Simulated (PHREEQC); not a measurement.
PHREEQC input (ion-association model, wateq4f.dat):

```
SOLUTION 1
  temp 25
  units mol/kgw
  pH 7 charge
  Cl 0.062
  Cd 0.031
END
```

Output:

```
Initial solution 1.

-----------------------------Solution composition------------------------------

	Elements           Molality       Moles

	Cd                3.100e-02   3.100e-02
	Cl                6.200e-02   6.200e-02

----------------------------Description of solution----------------------------

                                       pH  =   5.623      Charge balance
                                       pe  =   4.000
                        Activity of water  =   0.999
                 Ionic strength (mol/kgw)  =   5.042e-02
                       Mass of water (kg)  =   1.000e+00
                 Total alkalinity (eq/kg)  =   2.813e-15
                       Temperature (°C)  =  25.00
                  Electrical balance (eq)  =   3.519e-11
 Percent error, 100*(Cat-|An|)/(Cat+|An|)  =   0.00
                               Iterations  =   7
                                  Total H  = 1.110124e+02
                                  Total O  = 5.550622e+01

----------------------------Distribution of species----------------------------

                                               Log       Log       Log    mole V
   Species          Molality    Activity  Molality  Activity     Gamma  cm³/mol

   H+              2.795e-06   2.385e-06    -5.554    -5.623    -0.069      0.00
   OH-             5.170e-09   4.192e-09    -8.287    -8.378    -0.091     (0)
   H2O             5.551e+01   9.988e-01     1.744    -0.001     0.000     18.07
Cd            3.100e-02
   CdCl+           1.824e-02   1.497e-02    -1.739    -1.825    -0.086     (0)
   Cd+2            1.073e-02   4.867e-03    -1.970    -2.313    -0.343     (0)
   CdCl2           1.986e-03   2.009e-03    -2.702    -2.697     0.005     (0)
   CdCl3-          4.974e-05   4.082e-05    -4.303    -4.389    -0.086     (0)
   CdOHCl          2.559e-06   2.589e-06    -5.592    -5.587     0.005     (0)
   CdOH+           2.065e-07   1.695e-07    -6.685    -6.771    -0.086     (0)
   Cd2OH+3         2.392e-08   4.041e-09    -7.621    -8.394    -0.772     (0)
   Cd(OH)2         3.769e-12   3.813e-12   -11.424   -11.419     0.005     (0)
   Cd(OH)3-        2.183e-19   1.791e-19   -18.661   -18.747    -0.086     (0)
   Cd(OH)4-2       1.474e-27   6.686e-28   -26.832   -27.175    -0.343     (0)
Cl            6.200e-02
   Cl-             3.964e-02   3.220e-02    -1.402    -1.492    -0.090     (0)
   CdCl+           1.824e-02   1.497e-02    -1.739    -1.825    -0.086     (0)
   CdCl2           1.986e-03   2.009e-03    -2.702    -2.697     0.005     (0)
   CdCl3-          4.974e-05   4.082e-05    -4.303    -4.389    -0.086     (0)
   CdOHCl          2.559e-06   2.589e-06    -5.592    -5.587     0.005     (0)
H(0)          7.961e-23
   H2              3.980e-23   4.027e-23   -22.400   -22.395     0.005     (0)
O(0)          0.000e+00
   O2              0.000e+00   0.000e+00   -47.596   -47.591     0.005     (0)

------------------------------Saturation indices-------------------------------

  Phase               SI** log IAP   log K(298 K,   1 atm)

  Cd(gamma)       -23.90    -10.31   13.59  Cd
  Cd(OH)2          -4.72      8.93   13.65  Cd(OH)2
  Cd(OH)2(a)       -4.80      8.93   13.73  Cd(OH)2
  CdCl2            -4.62     -5.30   -0.68  CdCl2
  CdCl2:2.5H2O     -3.36     -5.30   -1.94  CdCl2:2.5H2O
  CdCl2:H2O        -3.59     -5.30   -1.71  CdCl2:H2O
  CdMetal         -23.80    -10.31   13.49  Cd
  CdOHCl           -1.70      1.82    3.52  CdOHCl
  H2(g)           -19.25    -22.40   -3.15  H2
  H2O(g)           -1.51     -0.00    1.51  H2O
  Monteponite      -4.84      8.93   13.77  CdO
  O2(g)           -44.70    -47.59   -2.89  O2

**For a gas, SI = log10(fugacity). Fugacity = pressure * phi / 1 atm.
  For ideal gases, phi = 1.
```

No solid was allowed to form. Complexes and solids missing from the database can't appear. Rows of some solids may be left out of the saturation table. The pe isn't typed and stays at its default of 4, so the indices of metals, sulfur and redox gases mean little.
